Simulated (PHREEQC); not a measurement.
Part of a PHREEQC output (ion-association model, wateq4f.dat) (species under 1e-09 mol/kgw left out):

```
Initial solution 1.

-----------------------------Solution composition------------------------------

	Elements           Molality       Moles

	As(5)             1.300e-02   1.300e-02
	Na                2.740e-02   2.740e-02

----------------------------Description of solution----------------------------

                                       pH  =  10.323      Charge balance
                                       pe  =   4.000
                        Activity of water  =   0.999
                 Ionic strength (mol/kgw)  =   4.286e-02
                       Mass of water (kg)  =   1.000e+00
                 Total alkalinity (eq/kg)  =   1.440e-02
                       Temperature (°C)  =  20.00
                  Electrical balance (eq)  =  -1.451e-12
 Percent error, 100*(Cat-|An|)/(Cat+|An|)  =  -0.00
                               Iterations  =   8
                                  Total H  = 1.110244e+02
                                  Total O  = 5.555839e+01

----------------------------Distribution of species----------------------------

                                               Log       Log       Log    mole V
   Species          Molality    Activity  Molality  Activity     Gamma  cm³/mol

   OH-             1.734e-04   1.427e-04    -3.761    -3.845    -0.085     (0)
   H2O             5.551e+01   9.993e-01     1.744    -0.000     0.000     18.05
As(5)         1.300e-02
   HAsO4-2         1.176e-02   5.618e-03    -1.929    -2.250    -0.321     (0)
   AsO4-3          1.231e-03   2.335e-04    -2.910    -3.632    -0.722     (0)
   H2AsO4-         4.747e-06   3.947e-06    -5.324    -5.404    -0.080     (0)
Na            2.740e-02
   Na+             2.740e-02   2.284e-02    -1.562    -1.641    -0.079     (0)

------------------------------Saturation indices-------------------------------

  Phase               SI** log IAP   log K(293 K,   1 atm)

  As2O5(cr)       -35.22    -26.89    8.32  As2O5
  H2(g)           -28.65    -31.77   -3.13  H2
  H2O(g)           -1.64     -0.00    1.64  H2O
  O2(g)           -27.62    -30.47   -2.85  O2

**For a gas, SI = log10(fugacity). Fugacity = pressure * phi / 1 atm.
  For ideal gases, phi = 1.
```

What share of the As does its main species hold, and what mean charge does dissolved As carry?

HAsO4-2 holds 90 % of the As; over all its species the charge per As is -2.09.

Precipitation was switched off in this run. Rows of some solids may be left out of the saturation table. The pe isn't typed and stays at its default of 4, so the indices of metals, sulfur and redox gases mean little.
